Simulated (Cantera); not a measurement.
A freely propagating, adiabatic, planar premixed flame of C₂H₄ : O₂ : N₂ = 1 : 2.5 : 10.5 (molar parts), equivalence ratio 1.2, unburnt at 425 K and 7.70 bar; mixture-averaged transport, grid criteria slope 0.08 and curve 0.16, no radiation.

Model: GRI-Mech 3.0 (53 species, 325 reactions), integrated in Cantera. GRI-Mech 3.0 was tuned for natural gas; its chemistry of ethylene as a main component is partial and can be far from experiment. Burning velocities carry a grid error of a few per cent, more on coarse grids.

### Question
How do the results move with these cheaper or finer settings: unity-Lewis-number transport; multicomponent transport; multicomponent+Soret transport; grid criteria slope 0.5, curve 1; grid criteria slope 0.25, curve 0.5; grid criteria slope 0.03, curve 0.06?

### Answer
```csv
setting,laminar burning velocity,thermal thickness,peak x(HO₂),peak x(H₂),grid points
as above,85.7 cm/s,0.0421 mm,0.00109,0.0207,145
unity-Lewis-number transport,64.7 cm/s,0.0486 mm,0.000761,0.0197,146
multicomponent transport,85.9 cm/s,0.0427 mm,0.00108,0.0207,145
multicomponent+Soret transport,85.0 cm/s,0.0427 mm,0.00109,0.0199,145
"grid criteria slope 0.5, curve 1",92.1 cm/s,0.0485 mm,0.00102,0.0213,38
"grid criteria slope 0.25, curve 0.5",87.9 cm/s,0.0441 mm,0.00107,0.0209,64
"grid criteria slope 0.03, curve 0.06",85.0 cm/s,0.0415 mm,0.00109,0.0202,359
```
The base run took very roughly 6 core-seconds.
Unity Lewis numbers drop preferential diffusion, which matters most where H2 and H carry the flame; Soret adds thermal diffusion.
